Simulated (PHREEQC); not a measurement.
0.82 g of hydrous ferric oxide (600 m²/g; 0.2 weak and 0.005 strong sites per Fe, Dzombak-Morel constants, diffuse double layer) in 1 kg of water with 0.3 mol/kgw of an inert sodium salt and 1.4 mmol/kgw NaAsO2 and 0.079 mmol/kgw CaCl2, at 25 °C; the pH is set by adding NaOH or the inert anion's acid. No oxygen is let in. No CO2 enters from the air. Precipitation was switched off in this run.

Equilibrium calculation in PHREEQC: ion-association model, wateq4f.dat.

```json
[
 {"pH": "4", "As sorbed (%)": "75.1", "Ca sorbed (%)": "0.0", "surface charge σ (C/m²)": "0.162", "surface potential ψ (mV)": "85"},
 {"pH": "4.5", "As sorbed (%)": "84.7", "Ca sorbed (%)": "0.0", "surface charge σ (C/m²)": "0.134", "surface potential ψ (mV)": "76"},
 {"pH": "5", "As sorbed (%)": "91.3", "Ca sorbed (%)": "0.0", "surface charge σ (C/m²)": "0.112", "surface potential ψ (mV)": "68"},
 {"pH": "6", "As sorbed (%)": "97.3", "Ca sorbed (%)": "0.6", "surface charge σ (C/m²)": "0.075", "surface potential ψ (mV)": "51"},
 {"pH": "6.5", "As sorbed (%)": "98.3", "Ca sorbed (%)": "2.2", "surface charge σ (C/m²)": "0.056", "surface potential ψ (mV)": "40"},
 {"pH": "7", "As sorbed (%)": "98.7", "Ca sorbed (%)": "6.7", "surface charge σ (C/m²)": "0.038", "surface potential ψ (mV)": "29"},
 {"pH": "7.5", "As sorbed (%)": "98.9", "Ca sorbed (%)": "15.2", "surface charge σ (C/m²)": "0.022", "surface potential ψ (mV)": "17"},
 {"pH": "8.5", "As sorbed (%)": "98.6", "Ca sorbed (%)": "36.8", "surface charge σ (C/m²)": "-0.005", "surface potential ψ (mV)": "-4"},
 {"pH": "9", "As sorbed (%)": "97.5", "Ca sorbed (%)": "50.4", "surface charge σ (C/m²)": "-0.020", "surface potential ψ (mV)": "-16"},
 {"pH": "9.5", "As sorbed (%)": "93.7", "Ca sorbed (%)": "69.6", "surface charge σ (C/m²)": "-0.038", "surface potential ψ (mV)": "-29"},
 {"pH": "10", "As sorbed (%)": "83.6", "Ca sorbed (%)": "90.0", "surface charge σ (C/m²)": "-0.064", "surface potential ψ (mV)": "-45"},
 {"pH": "11", "As sorbed (%)": "40.3", "Ca sorbed (%)": "99.8", "surface charge σ (C/m²)": "-0.173", "surface potential ψ (mV)": "-88"},
 {"pH": "11.5", "As sorbed (%)": "15.7", "Ca sorbed (%)": "100.0", "surface charge σ (C/m²)": "-0.249", "surface potential ψ (mV)": "-106"},
 {"pH": "12", "As sorbed (%)": "3.1", "Ca sorbed (%)": "100.0", "surface charge σ (C/m²)": "-0.305", "surface potential ψ (mV)": "-115"}
]
```
